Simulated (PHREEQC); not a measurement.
PHREEQC input (ion-association model, wateq4f.dat):

```
SOLUTION 1
  temp 25
  units mol/kgw
  pH 7 charge
  Cl 0.236
  Cu(2) 0.11
  C(4) 0.0061
  Na 0.016
END
```

Output (species under 1e-08 mol/kgw left out):

```
Initial solution 1.

-----------------------------Solution composition------------------------------

	Elements           Molality       Moles

	C(4)              6.100e-03   6.100e-03
	Cl                2.360e-01   2.360e-01
	Cu(2)             1.100e-01   1.100e-01
	Na                1.600e-02   1.600e-02

----------------------------Description of solution----------------------------

                                       pH  =   3.679      Charge balance
                                       pe  =   4.000
                        Activity of water  =   0.994
                 Ionic strength (mol/kgw)  =   3.122e-01
                       Mass of water (kg)  =   1.000e+00
                 Total alkalinity (eq/kg)  =   2.488e-17
                       Total CO2 (mol/kg)  =   6.100e-03
                       Temperature (°C)  =  25.00
                  Electrical balance (eq)  =   1.425e-16
 Percent error, 100*(Cat-|An|)/(Cat+|An|)  =   0.00
                               Iterations  =  10
                                  Total H  = 1.110130e+02
                                  Total O  = 5.551868e+01

----------------------------Distribution of species----------------------------

                                               Log       Log       Log    mole V
   Species          Molality    Activity  Molality  Activity     Gamma  cm³/mol

   H+              2.684e-04   2.096e-04    -3.571    -3.679    -0.107      0.00
   H2O             5.551e+01   9.940e-01     1.744    -0.003     0.000     18.07
C(4)          6.100e-03
   CO2             5.839e-03   6.274e-03    -2.234    -2.202     0.031     (0)
   CuHCO3+         2.424e-04   1.776e-04    -3.616    -3.751    -0.135     (0)
   HCO3-           1.840e-05   1.324e-05    -4.735    -4.878    -0.143     (0)
   CuCO3           3.963e-07   4.258e-07    -6.402    -6.371     0.031     (0)
   NaHCO3          8.012e-08   8.609e-08    -7.096    -7.065     0.031     (0)
Cl            2.360e-01
   Cl-             2.188e-01   1.483e-01    -0.660    -0.829    -0.169     (0)
   CuCl+           1.560e-02   1.069e-02    -1.807    -1.971    -0.164     (0)
   CuCl2           7.924e-04   8.514e-04    -3.101    -3.070     0.031     (0)
   CuCl3-          6.542e-07   4.481e-07    -6.184    -6.349    -0.164     (0)
Cu(2)         1.100e-01
   Cu+2            9.335e-02   2.677e-02    -1.030    -1.572    -0.542     (0)
   CuCl+           1.560e-02   1.069e-02    -1.807    -1.971    -0.164     (0)
   CuCl2           7.924e-04   8.514e-04    -3.101    -3.070     0.031     (0)
   CuHCO3+         2.424e-04   1.776e-04    -3.616    -3.751    -0.135     (0)
   Cu2(OH)2+2      2.448e-06   7.055e-07    -5.611    -6.151    -0.540     (0)
   CuOH+           1.854e-06   1.270e-06    -5.732    -5.896    -0.164     (0)
   CuCl3-          6.542e-07   4.481e-07    -6.184    -6.349    -0.164     (0)
   CuCO3           3.963e-07   4.258e-07    -6.402    -6.371     0.031     (0)
   Cu(OH)2         1.171e-08   1.258e-08    -7.931    -7.900     0.031     (0)
Na            1.600e-02
   Na+             1.600e-02   1.157e-02    -1.796    -1.937    -0.141     (0)
   NaHCO3          8.012e-08   8.609e-08    -7.096    -7.065     0.031     (0)

------------------------------Saturation indices-------------------------------

  Phase               SI** log IAP   log K(298 K,   1 atm)

  Atacamite        -0.29      7.05    7.34  Cu2(OH)3Cl
  Azurite          -3.51      0.24    3.75  Cu3(OH)2(CO3)2
  CO2(g)           -0.73     -2.20   -1.47  CO2
  Cu(OH)2          -2.86      5.78    8.64  Cu(OH)2
  CuCO3            -3.47    -13.10   -9.63  CuCO3
  H2(g)           -15.36    -18.51   -3.15  H2
  H2O(g)           -1.51     -0.00    1.51  H2O
  Halite           -4.35     -2.77    1.58  NaCl
  Malachite        -2.14      3.01    5.15  Cu2(OH)2CO3
  Melanothallite   -6.96     -3.23    3.73  CuCl2
  Nahcolite        -6.27     -6.82   -0.55  NaHCO3
  Natron          -14.12    -15.43   -1.31  Na2CO3:10H2O
  O2(g)           -52.48    -55.37   -2.89  O2
  Tenorite         -1.84      5.78    7.62  CuO
  Thermonatrite   -15.53    -15.40    0.12  Na2CO3:H2O
  Trona           -21.43    -22.22   -0.80  NaHCO3:Na2CO3:2H2O

**For a gas, SI = log10(fugacity). Fugacity = pressure * phi / 1 atm.
  For ideal gases, phi = 1.
```

Precipitation was switched off in this run. Rows of some solids may be left out of the saturation table. The pe isn't typed and stays at its default of 4, so the indices of metals, sulfur and redox gases mean little.
